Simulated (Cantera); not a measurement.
What does this Cantera script print?

```python
import numpy as np
import cantera as ct

gas_names = """
    C CN CO CO2 C2 CCN CNC C2N2 C2O C3 C3O2 C4 C4N2 C5 N NCO NO NO2 NO3 N2 N2O O O2 O3 Si SiC SiC2 SiN
    SiO SiO2 Si2 Si2C Si2N Si3
""".split()
cond_names = """
    C(gr) Si(cr) Si(L) SiC(b) SiO2(Lqz) SiO2(hqz) SiO2(L) Si2N2O(s) Si3N4(a)
""".split()


def load(file, names, dense=False):
    # The tables refer to 1 bar. Condensed volumes are neglected.
    table = {s.name: s for s in ct.Species.list_from_file(file)}
    out = []
    for n in names:
        d = dict(table[n].input_data)
        d["thermo"] = dict(d["thermo"], **{"reference-pressure": 1e5})
        if dense:
            d["equation-of-state"] = {"model": "constant-volume", "density": "1e6 g/cm^3"}
        out.append(ct.Species.from_dict(d))
    return out


gas = ct.Solution(thermo="ideal-gas", species=load("nasa_gas.yaml", gas_names))
cond = {s.name: ct.Solution(thermo="fixed-stoichiometry", species=[s], name=s.name)
        for s in load("nasa_condensed.yaml", cond_names, dense=True)}
atoms = {
    'SiC': {'Si': 1, 'C': 1},
    'O2': {'O': 2},
    'N2': {'N': 2},
}
top_T = {'C(gr)': 4500, 'SiC(b)': 3050, 'Si2N2O(s)': 2100, 'Si3N4(a)': 2400}  # K; cautious upper limits of use, not melting points


def equilibrate(T, P, feed):
    n = {}
    for name, mol in feed.items():
        for a, k in atoms[name].items():
            n[a] = n.get(a, 0.0) + k * mol
    gas.TPX = T, P, n
    mass = sum(n.values()) * gas.mean_molecular_weight
    gas.equilibrate("TP")
    valid = [c for c in cond.values() if c.min_temp <= T <= top_T.get(c.name, c.max_temp)]
    mix = ct.Mixture([(gas, mass / gas.mean_molecular_weight)] + [(c, 0.0) for c in valid])
    mix.T, mix.P = T, P
    mix.equilibrate("TP", solver="vcs", rtol=1e-11, max_steps=5000)
    return mix


results = []
P = 0.16  # Pa
for T in [923, 1023, 1123, 1223, 1323, 1423, 1523, 1623, 1723, 1823, 1923, 2023, 2123, 2223]:
    for m in [0.012, 0.02, 0.034, 0.056, 0.094, 0.16, 0.26, 0.43, 0.72, 1.2, 2]:
        feed = {'SiC': 1, 'O2': m, 'N2': 2.8}  # mol
        mix = equilibrate(T, P, feed)
        results.append((T, P, feed, dict(zip(mix.species_names, mix.species_moles))))

for T, P, feed, n in results:
    print(f"{T:7g} {feed['O2']:10.4g}  " + (" + ".join(c for c in cond_names if n.get(c, 0) > 1e-12) or "gas only"))
```

It prints:

```
    923      0.012  C(gr) + Si2N2O(s) + Si3N4(a)
    923       0.02  C(gr) + Si2N2O(s) + Si3N4(a)
    923      0.034  C(gr) + Si2N2O(s) + Si3N4(a)
    923      0.056  C(gr) + Si2N2O(s) + Si3N4(a)
    923      0.094  C(gr) + Si2N2O(s) + Si3N4(a)
    923       0.16  C(gr) + Si2N2O(s) + Si3N4(a)
    923       0.26  C(gr) + Si2N2O(s)
    923       0.43  C(gr) + Si2N2O(s)
    923       0.72  C(gr) + Si2N2O(s)
    923        1.2  SiO2(hqz) + Si2N2O(s)
    923          2  SiO2(hqz)
   1023      0.012  C(gr) + SiC(b) + Si2N2O(s)
   1023       0.02  C(gr) + SiC(b) + Si2N2O(s)
   1023      0.034  C(gr) + SiC(b) + Si2N2O(s)
   1023      0.056  C(gr) + SiC(b) + Si2N2O(s)
   1023      0.094  C(gr) + SiC(b) + Si2N2O(s)
   1023       0.16  C(gr) + SiC(b) + Si2N2O(s)
   1023       0.26  C(gr) + Si2N2O(s)
   1023       0.43  C(gr) + Si2N2O(s)
   1023       0.72  C(gr) + Si2N2O(s)
   1023        1.2  SiO2(hqz) + Si2N2O(s)
   1023          2  SiO2(hqz)
   1123      0.012  SiC(b) + Si2N2O(s)
   1123       0.02  SiC(b) + Si2N2O(s)
   1123      0.034  C(gr) + SiC(b) + Si2N2O(s)
   1123      0.056  C(gr) + SiC(b) + Si2N2O(s)
   1123      0.094  C(gr) + SiC(b) + Si2N2O(s)
   1123       0.16  C(gr) + SiC(b) + Si2N2O(s)
   1123       0.26  C(gr) + SiC(b) + Si2N2O(s)
   1123       0.43  C(gr) + Si2N2O(s)
   1123       0.72  C(gr) + Si2N2O(s)
   1123        1.2  SiO2(hqz) + Si2N2O(s)
   1123          2  SiO2(hqz)
   1223      0.012  SiC(b) + Si2N2O(s)
   1223       0.02  SiC(b) + Si2N2O(s)
   1223      0.034  SiC(b) + Si2N2O(s)
   1223      0.056  SiC(b) + Si2N2O(s)
   1223      0.094  SiC(b) + Si2N2O(s)
   1223       0.16  SiC(b) + Si2N2O(s)
   1223       0.26  SiC(b) + Si2N2O(s)
   1223       0.43  SiC(b) + Si2N2O(s)
   1223       0.72  SiC(b) + Si2N2O(s)
   1223        1.2  SiO2(hqz) + Si2N2O(s)
   1223          2  SiO2(hqz)
   1323      0.012  SiC(b)
   1323       0.02  SiC(b)
   1323      0.034  SiC(b)
   1323      0.056  SiC(b)
   1323      0.094  SiC(b) + Si2N2O(s)
   1323       0.16  SiC(b) + Si2N2O(s)
   1323       0.26  SiC(b) + Si2N2O(s)
   1323       0.43  SiC(b) + Si2N2O(s)
   1323       0.72  SiC(b) + Si2N2O(s)
   1323        1.2  SiO2(hqz)
   1323          2  SiO2(hqz)
   1423      0.012  SiC(b)
   1423       0.02  SiC(b)
   1423      0.034  SiC(b)
   1423      0.056  SiC(b)
   1423      0.094  SiC(b)
   1423       0.16  SiC(b)
   1423       0.26  SiC(b)
   1423       0.43  SiC(b)
   1423       0.72  SiC(b)
   1423        1.2  SiO2(hqz)
   1423          2  SiO2(hqz)
   1523      0.012  SiC(b)
   1523       0.02  SiC(b)
   1523      0.034  SiC(b)
   1523      0.056  SiC(b)
   1523      0.094  SiC(b)
   1523       0.16  SiC(b)
   1523       0.26  SiC(b)
   1523       0.43  SiC(b)
   1523       0.72  SiC(b)
   1523        1.2  SiO2(hqz)
   1523          2  SiO2(hqz)
   1623      0.012  SiC(b)
   1623       0.02  SiC(b)
   1623      0.034  SiC(b)
   1623      0.056  SiC(b)
   1623      0.094  SiC(b)
   1623       0.16  SiC(b)
   1623       0.26  SiC(b)
   1623       0.43  SiC(b)
   1623       0.72  SiC(b)
   1623        1.2  SiO2(hqz)
   1623          2  SiO2(hqz)
   1723      0.012  C(gr) + SiC(b)
   1723       0.02  SiC(b)
   1723      0.034  SiC(b)
   1723      0.056  SiC(b)
   1723      0.094  SiC(b)
   1723       0.16  SiC(b)
   1723       0.26  SiC(b)
   1723       0.43  SiC(b)
   1723       0.72  SiC(b)
   1723        1.2  SiO2(L)
   1723          2  SiO2(L)
   1823      0.012  C(gr) + SiC(b)
   1823       0.02  C(gr) + SiC(b)
   1823      0.034  C(gr) + SiC(b)
   1823      0.056  C(gr) + SiC(b)
   1823      0.094  C(gr) + SiC(b)
   1823       0.16  SiC(b)
   1823       0.26  SiC(b)
   1823       0.43  SiC(b)
   1823       0.72  gas only
   1823        1.2  gas only
   1823          2  gas only
   1923      0.012  C(gr)
   1923       0.02  C(gr)
   1923      0.034  C(gr)
   1923      0.056  C(gr)
   1923      0.094  C(gr)
   1923       0.16  C(gr)
   1923       0.26  C(gr)
   1923       0.43  C(gr)
   1923       0.72  gas only
   1923        1.2  gas only
   1923          2  gas only
   2023      0.012  C(gr)
   2023       0.02  C(gr)
   2023      0.034  C(gr)
   2023      0.056  C(gr)
   2023      0.094  C(gr)
   2023       0.16  C(gr)
   2023       0.26  C(gr)
   2023       0.43  C(gr)
   2023       0.72  gas only
   2023        1.2  gas only
   2023          2  gas only
   2123      0.012  C(gr)
   2123       0.02  C(gr)
   2123      0.034  C(gr)
   2123      0.056  C(gr)
   2123      0.094  C(gr)
   2123       0.16  C(gr)
   2123       0.26  C(gr)
   2123       0.43  gas only
   2123       0.72  gas only
   2123        1.2  gas only
   2123          2  gas only
   2223      0.012  C(gr)
   2223       0.02  C(gr)
   2223      0.034  C(gr)
   2223      0.056  C(gr)
   2223      0.094  C(gr)
   2223       0.16  C(gr)
   2223       0.26  C(gr)
   2223       0.43  gas only
   2223       0.72  gas only
   2223        1.2  gas only
   2223          2  gas only
```

Method: chemical equilibrium by Gibbs-energy minimisation in Cantera with the NASA 1993 tables (ideal gas, pure condensed phases). N2 is the only nitrogen source here; it is nearly inert below about 1500 K, so the nitride shown seldom forms there in practice. Mutual solubility and eutectic melting of coexisting phases are not modelled. The tables hold silica as quartz up to 1696 K and as liquid above; real silica turns to tridymite and cristobalite and melts near 1996 K.
